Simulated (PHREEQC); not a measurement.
# Metal-bearing waste water (model solution)

Solution (86 °C): 0.2 mol/kgw CuSO4, 0.047 mol/kgw H3AsO4 and 0.0012 mol/kgw NaHCO3. Closed to the air; pH follows from the charge balance.

All values are PHREEQC results (ion-association model, wateq4f.dat), not measurements.

No solid was allowed to form.

### Question
Estimate the pH, activity of water.

### Answer
pH 2.61; activity of water 0.994.

### Question
In which forms is As present?

### Answer
H2AsO4- 66 %, H3AsO4 34 % of the As.

Away from 25 °C the constants follow the database's enthalpies or fits; those with neither stay at their 25 °C values. The database has no arsenate complexes of Cu.
